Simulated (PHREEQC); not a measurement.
Dissolve 3.5 mmol/kgw CdCl2, 0.047 mmol/kgw Na2SO4 and 10 mmol/kgw MnSO4 at 25 °C. Closed to the air; pH follows from the charge balance.

Computed with PHREEQC (ion-association model, wateq4f.dat).

Question: Give the saturation index SI = log(IAP/K) of Pyrochroite (Mn(OH)2), CdOHCl (CdOHCl), Cd(OH)2 (Cd(OH)2), before anything precipitates. Which could form?

Answer: Pyrochroite -5.05; CdOHCl -2.54; Cd(OH)2 -4.11. All of them are undersaturated. (pH 6.28.)
